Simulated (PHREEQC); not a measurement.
Make-up at 15 °C: 7.3 mmol/kgw HF, 0.28 mmol/kgw (CH3)4NF and 160 mmol/kgw H3PO4. Closed to the air; pH follows from the charge balance.

Equilibrium calculation in PHREEQC: ion-association model, phreeqc.dat.

```tsv
quantity	before	after
pH	1.50	1.51
ionic strength (mol/kgw)	0.0364	0.0362
HF (mol/kgw)	0.00734	0.000272
F- (mol/kgw)	0.000225	8.36e-6
HF2- (mol/kgw)	5.80e-6	7.96e-9
```

Q: Which change was made?
A) H3PO4 left out
B) temperature from 15 to 90 °C
C) (CH3)4NF from 0.00028 to 0.00014 mol/kgw
D) (CH3)4NF from 0.00028 to 5.6e-05 mol/kgw
E) HF left out

A: E, HF left out

This is a speciation only: nothing precipitates in the calculation. (CH3)4N+ isn't in the database: it is added as a free cation with an ion size of 4 Å.
